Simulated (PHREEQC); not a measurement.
Part of a PHREEQC output (ion-association model, wateq4f.dat) (species under 1e-09 mol/kgw left out):

```
Initial solution 1.

-----------------------------Solution composition------------------------------

	Elements           Molality       Moles

	C(4)              4.000e-03   4.000e-03
	Tma               8.190e-03   8.190e-03

----------------------------Description of solution----------------------------

                                       pH  =  10.886      Charge balance
                                       pe  =   4.000
                        Activity of water  =   1.000
                 Ionic strength (mol/kgw)  =   1.152e-02
                       Mass of water (kg)  =   1.000e+00
                 Total alkalinity (eq/kg)  =   8.190e-03
                       Total CO2 (mol/kg)  =   4.000e-03
                       Temperature (°C)  =  25.00
                  Electrical balance (eq)  =  -5.564e-14
 Percent error, 100*(Cat-|An|)/(Cat+|An|)  =  -0.00
                               Iterations  =   8
                                  Total H  = 1.110140e+02
                                  Total O  = 5.551908e+01

----------------------------Distribution of species----------------------------

                                               Log       Log       Log    mole V
   Species          Molality    Activity  Molality  Activity     Gamma  cm³/mol

   OH-             8.615e-04   7.701e-04    -3.065    -3.113    -0.049     (0)
   H2O             5.551e+01   9.998e-01     1.744    -0.000     0.000     18.07
C(4)          4.000e-03
   CO3-2           3.329e-03   2.179e-03    -2.478    -2.662    -0.184     (0)
   HCO3-           6.714e-04   6.040e-04    -3.173    -3.219    -0.046     (0)
   CO2             1.761e-08   1.765e-08    -7.754    -7.753     0.001     (0)
Tma           8.190e-03
   Tma+            8.190e-03   7.333e-03    -2.087    -2.135    -0.048     (0)

------------------------------Saturation indices-------------------------------

  Phase               SI** log IAP   log K(298 K,   1 atm)

  CO2(g)           -6.29     -7.75   -1.47  CO2
  H2(g)           -29.77    -32.92   -3.15  H2
  H2O(g)           -1.51     -0.00    1.51  H2O
  O2(g)           -23.64    -26.54   -2.89  O2

**For a gas, SI = log10(fugacity). Fugacity = pressure * phi / 1 atm.
  For ideal gases, phi = 1.
```

Task: What share of the C does its main species hold, and what mean charge does dissolved C carry?

Result: CO3-2 holds 83 % of the C; over all its species the charge per C is -1.83.

This is a speciation only: nothing precipitates in the calculation. Species that the database lacks are ignored. (CH3)4N+ isn't in the database: it is added as a free cation with an ion size of 4 Å. Rows of some solids may be left out of the saturation table. The pe isn't typed and stays at its default of 4, so the indices of metals, sulfur and redox gases mean little.
